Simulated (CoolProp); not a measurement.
A single-stage vapour-compression cycle with the fluid: evaporating at 272.15 K (dew point), condensing at 306.15 K (bubble point), superheat 0 K, subcooling 2 K, compressor efficiency 0.75, no pressure losses. The same conditions are run with several fluids, on thermodynamics alone (safety and materials aside).

Values from CoolProp's reference Helmholtz-energy equation of state of each fluid (R1336mzz(Z): McLinden 2020; R227EA: Lemmon 2016; carbonyl sulfide: Lemmon 2006; CF3OCH3 (HFE-143m): Akasaka 2012; propylene: Lemmon 2013; R245ca: Zhou 2016).

```csv
fluid,cooling COP,pressure ratio,discharge temperature (K),refrigerating effect (kJ/kg),volumetric capacity (kJ/m³)
R1336mzz(Z),5.28,4.23,307.3,141,246
R227EA,4.86,3.07,306.1,88.0,1340
carbonyl sulfide,5.19,2.46,343.8,228,4260
CF3OCH3 (HFE-143m),5.12,2.91,313.7,153,1830
propylene,5.05,2.47,321.5,297,3550
R245ca,5.33,4.16,312.0,175,343
```

The compression ends wet for: R227EA.
